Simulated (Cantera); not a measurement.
Input: 1 mol TiN, 0.23 mol C, 1.7 mol H₂, equilibrated at 2173.15 K and 0.340 bar.

Equilibrium computed with Cantera from the NASA thermochemical tables; the gas is ideal and each condensed phase is pure. Candidate condensed phases: C, C₆H₆, C₇H₈, C₈H₁₈, Ti, TiC, TiN; 93 gas species. Mutual solubility and eutectic melting of coexisting phases are not modelled. TiN, TiC: taken at fixed stoichiometry. Condensed phases not in the tables: solid solutions among these carbides, nitrides and lower oxides. Equilibrium is a limit: real reactors are often held back by kinetics, nucleation or transport.

Base state: H₂ 0.929, N₂ 0.0628, H 0.00798, HCN 0.000294, HNC 2.23e-5 (mole fractions); condensed: TiC(s) + TiN(s).

What changes in the equilibrium state with this change: temperature from 2173.15 K to 2898 K?


```csv
species,before,after
H₂,0.929,0.710
H,0.00798,0.165
N₂,0.0628,0.0770
Ti,1.11e-6,0.0473
HNC,2.23e-5,4.81e-5
HCN,0.000294,0.000277
"TiC(s), mol",0.229,0.229
"TiN(s), mol",0.771,0.669
```
